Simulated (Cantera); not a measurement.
Input (Python, Cantera) and output of one run.

```python
import numpy as np
import cantera as ct

gas_names = """
    O2 H2O
""".split()
cond_names = """
    Fe(c) FeO(s) Fe2O3(s) Fe3O4(s)
""".split()


# ... load() reads the species with a 1 bar reference pressure and builds the phases ...
species = {s.name: s for s in load("nasa_gas.yaml", gas_names) + load("nasa_condensed.yaml", cond_names)}
T = 1525
g = {n: (s.thermo.h(T) - T * s.thermo.s(T)) / (ct.gas_constant * T * np.log(10)) for n, s in species.items()}
valid = cond_names  # the entries whose range holds T


def stable(la, lb):
    # potentials (over RT ln 10) of the two non-metals from log10 p(O2) and log10 p(H2O) in bar
    mu = {}
    mu["O"] = (g["O2"] + la) / 2
    mu["H"] = (g["H2O"] + lb - 1 * mu["O"]) / 2
    cost = {}
    for n in valid:
        c = species[n].composition
        cost[n] = (g[n] - sum(c.get(e, 0) * m for e, m in mu.items())) / c["Fe"]
    return min(cost, key=cost.get)


results = []
for lb in [1, -0.8, -2.5, -4.2, -6, -7.8, -9.5, -11.2, -13]:
    row = [stable(la, lb) for la in [-14, -13.4, -12.8, -12.2, -11.6, -11, -10.3, -9.7, -9.1, -8.5, -7.9, -7.3, -6.7, -6.1, -5.5, -4.9, -4.3, -3.7, -3, -2.4, -1.8, -1.2, -0.6, 0]]
    results.append(row)
    print(f"{lb:6.1f}  " + " ".join(f"{valid.index(n):x}" for n in row))
print("key: " + ", ".join(f"{i:x} {n}" for i, n in enumerate(valid)))
```

Output:

```
   1.0  0 0 0 0 1 1 1 1 1 1 1 3 3 3 3 3 3 3 3 3 2 2 2 2
  -0.8  0 0 0 0 1 1 1 1 1 1 1 3 3 3 3 3 3 3 3 3 2 2 2 2
  -2.5  0 0 0 0 1 1 1 1 1 1 1 3 3 3 3 3 3 3 3 3 2 2 2 2
  -4.2  0 0 0 0 1 1 1 1 1 1 1 3 3 3 3 3 3 3 3 3 2 2 2 2
  -6.0  0 0 0 0 1 1 1 1 1 1 1 3 3 3 3 3 3 3 3 3 2 2 2 2
  -7.8  0 0 0 0 1 1 1 1 1 1 1 3 3 3 3 3 3 3 3 3 2 2 2 2
  -9.5  0 0 0 0 1 1 1 1 1 1 1 3 3 3 3 3 3 3 3 3 2 2 2 2
 -11.2  0 0 0 0 1 1 1 1 1 1 1 3 3 3 3 3 3 3 3 3 2 2 2 2
 -13.0  0 0 0 0 1 1 1 1 1 1 1 3 3 3 3 3 3 3 3 3 2 2 2 2
key: 0 Fe(c), 1 FeO(s), 2 Fe2O3(s), 3 Fe3O4(s)
```

Cantera with NASA thermochemical tables; ideal gases at 1 bar, condensed phases pure. FeO: taken at fixed stoichiometry. Part of the grid cannot be reached: there another gas would pass 10 bar, or a non-metal would condense.
